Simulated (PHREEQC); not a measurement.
Part of a PHREEQC output (ion-association model, wateq4f.dat) (species under 1e-09 mol/kgw left out):

```
Initial solution 1.

-----------------------------Solution composition------------------------------

	Elements           Molality       Moles

	F                 1.405e-01   1.405e-01
	N(-3)             1.560e-04   1.560e-04
	P                 1.200e-04   1.200e-04
	S(6)              2.000e-04   2.000e-04
	Si                7.800e-05   7.800e-05

----------------------------Description of solution----------------------------

                                       pH  =   2.151      Charge balance
                                       pe  =   4.000
                        Activity of water  =   0.998
                 Ionic strength (mol/kgw)  =   8.044e-03
                       Mass of water (kg)  =   1.000e+00
                 Total alkalinity (eq/kg)  =  -1.408e-01
                       Temperature (°C)  =  73.00
                  Electrical balance (eq)  =  -1.191e-12
 Percent error, 100*(Cat-|An|)/(Cat+|An|)  =  -0.00
                               Iterations  =  13
                                  Total H  = 1.111538e+02
                                  Total O  = 5.550750e+01

----------------------------Distribution of species----------------------------

                                               Log       Log       Log    mole V
   Species          Molality    Activity  Molality  Activity     Gamma  cm³/mol

   H+              7.736e-03   7.062e-03    -2.111    -2.151    -0.040      0.00
   H2O             5.551e+01   9.976e-01     1.744    -0.001     0.000     18.46
F             1.405e-01
   HF              1.188e-01   1.190e-01    -0.925    -0.924     0.001     (0)
   H2F2            5.641e-03   5.651e-03    -2.249    -2.248     0.001     (0)
   F-              4.884e-03   4.397e-03    -2.311    -2.357    -0.046     (0)
   HF2-            2.531e-03   2.279e-03    -2.597    -2.642    -0.046     (0)
   SiF6-2          7.800e-05   5.211e-05    -4.108    -4.283    -0.175     (0)
N(-3)         1.560e-04
   NH4+            1.559e-04   1.406e-04    -3.807    -3.852    -0.045     (0)
   NH4SO4-         9.879e-08   8.931e-08    -7.005    -7.049    -0.044     (0)
P             1.200e-04
   H3PO4           7.271e-05   7.284e-05    -4.138    -4.138     0.001     (0)
   H2PO4-          4.729e-05   4.280e-05    -4.325    -4.369    -0.043     (0)
S(6)          2.000e-04
   HSO4-           1.260e-04   1.138e-04    -3.899    -3.944    -0.044     (0)
   SO4-2           7.386e-05   4.931e-05    -4.132    -4.307    -0.175     (0)
   NH4SO4-         9.879e-08   8.931e-08    -7.005    -7.049    -0.044     (0)
Si            7.800e-05
   SiF6-2          7.800e-05   5.211e-05    -4.108    -4.283    -0.175     (0)

------------------------------Saturation indices-------------------------------

  Phase               SI** log IAP   log K(346 K,   1 atm)

  Chalcedony       -7.00    -10.07   -3.07  SiO2
  Cristobalite     -7.04    -10.07   -3.03  SiO2
  H2(g)           -12.30    -15.63   -3.33  H2
  H2O(g)           -0.44     -0.00    0.44  H2O
  NH3(g)          -10.62     -9.69    0.94  NH3
  O2(g)           -44.68    -47.78   -3.09  O2
  Quartz           -6.70    -10.07   -3.37  SiO2
  Silicagel        -7.50    -10.07   -2.57  SiO2
  SiO2(a)          -7.70    -10.07   -2.37  SiO2

**For a gas, SI = log10(fugacity). Fugacity = pressure * phi / 1 atm.
  For ideal gases, phi = 1.
```

Problem. What share of the S does its main species hold, and what mean charge does dissolved S carry?

Solution. HSO4- holds 63 % of the S; over all its species the charge per S is -1.37.

This is a speciation only: nothing precipitates in the calculation. Complexes and solids missing from the database can't appear. wateq4f.dat counts part of the HF as a dimer, H2F2, which phreeqc.dat doesn't know; its constant is uncertain. H3PO4, which wateq4f.dat lacks, is added to it with the constant of phreeqc.dat. At this temperature some constants are extrapolated from 25 °C, and those without enthalpy data are left unchanged. SiF6-2 is the database's only silicon fluoride. Rows of some solids may be left out of the saturation table. The pe isn't typed and stays at its default of 4, so the indices of metals, sulfur and redox gases mean little. Solids whose constants lack an enthalpy keep their 25 °C log K in the table.
